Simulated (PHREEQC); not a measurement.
0.025 g of hydrous ferric oxide (600 m²/g; 0.2 weak and 0.005 strong sites per Fe, Dzombak-Morel constants, diffuse double layer) in 1 kg of water with 0.01 mol/kgw of an inert sodium salt and 0.03 mmol/kgw NaAsO2, at 25 °C; the pH is set by adding NaOH or the inert anion's acid. The system is closed to oxygen. The system is closed to CO2. Precipitation was switched off in this run.

All values are PHREEQC results (ion-association model, wateq4f.dat), not measurements.

| pH | As sorbed (%) | surface charge σ (C/m²) | surface potential ψ (mV) |
|---|---|---|---|
| 3 | 46.9 | 0.257 | 191 |
| 3.38 | 58.6 | 0.221 | 185 |
| 3.75 | 67.3 | 0.187 | 177 |
| 4.12 | 73.6 | 0.155 | 168 |
| 4.5 | 78.0 | ? | 157 |
| 4.88 | 80.9 | 0.098 | 145 |
| 5.25 | 82.8 | 0.076 | ? |
| 5.62 | 84.0 | 0.058 | 118 |
| 6 | 84.8 | 0.043 | 103 |
| 6.38 | 85.2 | 0.030 | 86 |
| 6.75 | 85.5 | ? | 69 |
| 7.12 | 85.5 | 0.014 | 51 |
| 7.5 | 85.5 | 0.008 | 32 |
| 7.88 | 85.1 | 0.003 | 12 |
| 8.25 | 84.3 | -0.002 | -7 |
| 8.62 | 82.4 | -0.006 | -27 |
| 9 | 78.2 | -0.012 | -47 |

### Question
Fill in the missing entries.

### Answer

- 4.5, surface charge σ (C/m²): 0.125
- 5.25, surface potential ψ (mV): 132
- 6.75, surface charge σ (C/m²): 0.021

The oxide is taken as insoluble; below pH 4 it would dissolve.
